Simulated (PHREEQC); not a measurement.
Part of a PHREEQC output (ion-association model, phreeqc.dat) (species under 1e-09 mol/kgw left out):

```
Initial solution 1.

-----------------------------Solution composition------------------------------

	Elements           Molality       Moles

	Al                4.600e-02   4.600e-02
	C(4)              4.100e-04   4.100e-04
	Cl                1.380e-01   1.380e-01
	K                 8.200e-04   8.200e-04
	Tma               1.300e-02   1.300e-02

----------------------------Description of solution----------------------------

                                       pH  =   4.840      Charge balance
                                       pe  =   4.000
    Specific Conductance (µS/cm,  25°C)  = 11143
                        Density (g/cm³)  =   1.00348
                               Volume (L)  =   1.00389
                        Activity of water  =   0.997
                 Ionic strength (mol/kgw)  =   2.505e-01
                       Mass of water (kg)  =   1.000e+00
                 Total alkalinity (eq/kg)  =   1.382e-02
                       Total CO2 (mol/kg)  =   4.100e-04
                       Temperature (°C)  =  25.00
                  Electrical balance (eq)  =   4.276e-10
 Percent error, 100*(Cat-|An|)/(Cat+|An|)  =   0.00
                               Iterations  =   9
                                  Total H  = 1.110263e+02
                                  Total O  = 5.552088e+01

----------------------------Distribution of species----------------------------

                                               Log       Log       Log    mole V
   Species          Molality    Activity  Molality  Activity     Gamma  cm³/mol

   H+              1.831e-05   1.445e-05    -4.737    -4.840    -0.103      0.00
   OH-             1.014e-09   6.981e-10    -8.994    -9.156    -0.162     -3.39
   H2O             5.551e+01   9.966e-01     1.744    -0.001     0.000     18.07
Al            4.600e-02
   Al+3            3.427e-02   4.059e-03    -1.465    -2.392    -0.926    -40.72
   AlOH+2          9.662e-03   2.781e-03    -2.015    -2.556    -0.541    -26.87
   Al(OH)2+        2.052e-03   1.503e-03    -2.688    -2.823    -0.135     (0)
   Al(OH)3         1.442e-05   1.528e-05    -4.841    -4.816     0.025     (0)
   Al(OH)4-        2.784e-06   1.986e-06    -5.555    -5.702    -0.147     (0)
C(4)          4.100e-04
   CO2             3.926e-04   4.159e-04    -3.406    -3.381     0.025     34.43
   HCO3-           1.742e-05   1.276e-05    -4.759    -4.894    -0.135     25.70
   (CO2)2          2.997e-09   3.175e-09    -8.523    -8.498     0.025     68.87
Cl            1.380e-01
   Cl-             1.380e-01   9.644e-02    -0.860    -1.016    -0.156     18.51
K             8.200e-04
   K+              8.200e-04   5.696e-04    -3.086    -3.244    -0.158      9.39
Tma           1.300e-02
   Tma+            1.300e-02   9.119e-03    -1.886    -2.040    -0.154     (0)

------------------------------Saturation indices-------------------------------

  Phase               SI** log IAP   log K(298 K,   1 atm)

  Al(OH)3(a)        1.32     12.12   10.80  Al(OH)3
  CO2(g)           -1.91     -3.38   -1.47  CO2
  Gibbsite          4.01     12.12    8.11  Al(OH)3
  H2(g)           -17.73    -20.83   -3.10  H2
  H2O(g)           -1.50     -0.00    1.50  H2O
  O2(g)           -47.83    -50.72   -2.89  O2
  Sylvite          -5.16     -4.26    0.90  KCl

**For a gas, SI = log10(fugacity). Fugacity = pressure * phi / 1 atm.
  For ideal gases, phi = 1.
```

Q: What share of the C does its main species hold, and what mean charge does dissolved C carry?

A: CO2 holds 96 % of the C; over all its species the charge per C is -0.04.

This is a speciation only: nothing precipitates in the calculation. Examples of supersaturated solids here: Al(OH)3(a), Gibbsite (slow to form). Others may be too. (CH3)4N+ isn't in the database: it is added as a free cation with an ion size of 4 Å. Rows of some solids may be left out of the saturation table. The pe isn't typed and stays at its default of 4, so the indices of metals, sulfur and redox gases mean little. The printed conductance leaves out ions that have no diffusion coefficient in the database.
